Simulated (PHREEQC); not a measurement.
Part of a PHREEQC output (ion-association model, wateq4f.dat) (species under 1e-09 mol/kgw left out):

```
Initial solution 1.

-----------------------------Solution composition------------------------------

	Elements           Molality       Moles

	Ca                2.800e-04   2.800e-04
	Cl                5.600e-04   5.600e-04
	Ni                1.600e-02   1.600e-02
	S(6)              1.606e-02   1.606e-02

----------------------------Description of solution----------------------------

                                       pH  =   4.122      Charge balance
                                       pe  =   4.000
                        Activity of water  =   1.000
                 Ionic strength (mol/kgw)  =   4.491e-02
                       Mass of water (kg)  =   1.000e+00
                 Total alkalinity (eq/kg)  =  -1.260e-04
                       Temperature (°C)  =  15.00
                  Electrical balance (eq)  =   7.575e-12
 Percent error, 100*(Cat-|An|)/(Cat+|An|)  =   0.00
                               Iterations  =   8
                                  Total H  = 1.110126e+02
                                  Total O  = 5.557047e+01

----------------------------Distribution of species----------------------------

                                               Log       Log       Log    mole V
   Species          Molality    Activity  Molality  Activity     Gamma  cm³/mol

   H+              8.788e-05   7.558e-05    -4.056    -4.122    -0.065      0.00
   H2O             5.551e+01   9.995e-01     1.744    -0.000     0.000     18.03
Ca            2.800e-04
   Ca+2            1.908e-04   9.380e-05    -3.719    -4.028    -0.308     (0)
   CaSO4           8.913e-05   9.005e-05    -4.050    -4.045     0.004     (0)
   CaHSO4+         4.294e-08   3.564e-08    -7.367    -7.448    -0.081     (0)
Cl            5.600e-04
   Cl-             5.528e-04   4.546e-04    -3.257    -3.342    -0.085     (0)
   NiCl+           7.228e-06   5.999e-06    -5.141    -5.222    -0.081     (0)
   NiCl2           9.800e-09   9.902e-09    -8.009    -8.004     0.004     (0)
Ni            1.600e-02
   Ni+2            1.107e-02   5.253e-03    -1.956    -2.280    -0.324     (0)
   NiSO4           4.915e-03   4.967e-03    -2.308    -2.304     0.004     (0)
   NiCl+           7.228e-06   5.999e-06    -5.141    -5.222    -0.081     (0)
   Ni(SO4)2-2      3.257e-06   1.545e-06    -5.487    -5.811    -0.324     (0)
   NiCl2           9.800e-09   9.902e-09    -8.009    -8.004     0.004     (0)
   NiOH+           5.583e-09   4.633e-09    -8.253    -8.334    -0.081     (0)
S(6)          1.606e-02
   SO4-2           1.101e-02   5.300e-03    -1.958    -2.276    -0.318     (0)
   NiSO4           4.915e-03   4.967e-03    -2.308    -2.304     0.004     (0)
   CaSO4           8.913e-05   9.005e-05    -4.050    -4.045     0.004     (0)
   HSO4-           3.809e-05   3.160e-05    -4.419    -4.500    -0.081     (0)
   Ni(SO4)2-2      3.257e-06   1.545e-06    -5.487    -5.811    -0.324     (0)
   CaHSO4+         4.294e-08   3.564e-08    -7.367    -7.448    -0.081     (0)

------------------------------Saturation indices-------------------------------

  Phase               SI** log IAP   log K(288 K,   1 atm)

  Bunsenite        -7.10      5.96   13.06  NiO
  Gypsum           -1.72     -6.30   -4.58  CaSO4:2H2O
  H2(g)           -16.24    -19.35   -3.11  H2
  H2O(g)           -1.78     -0.00    1.78  H2O
  Morenosite       -2.12     -4.56   -2.43  NiSO4:7H2O
  Ni(OH)2          -4.06      5.96   10.03  Ni(OH)2
  Ni4(OH)6SO4     -18.67     13.33   32.00  Ni4(OH)6SO4
  O2(g)           -54.21    -57.02   -2.81  O2
  Portlandite     -19.37      4.22   23.59  Ca(OH)2
  Retgersite       -2.49     -4.56   -2.07  NiSO4:6H2O

**For a gas, SI = log10(fugacity). Fugacity = pressure * phi / 1 atm.
  For ideal gases, phi = 1.
```

Question: What share of the S does its main species hold, and what mean charge does dissolved S carry?

Answer: SO4-2 holds 69 % of the S; over all its species the charge per S is -1.37.

No solid was allowed to form. Rows of some solids may be left out of the saturation table. The pe isn't typed and stays at its default of 4, so the indices of metals, sulfur and redox gases mean little. Solids whose constants lack an enthalpy keep their 25 °C log K in the table.
